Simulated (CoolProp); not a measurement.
CF3OCH3 (HFE-143m) at 293.15 K and 0.189 MPa is throttled through a valve to 0.0724 MPa with no heat exchange. Each further row changes one setting.

The numbers come from the reference Helmholtz-energy equation of state, Akasaka 2012 in CoolProp.

```csv
case,temperature change (K),final density (kg/m³)
as stated,-3.1,3.06
outlet pressure 0.0217 MPa,-4.4,0.910
outlet pressure 0.0941 MPa,-2.5,4.00
```
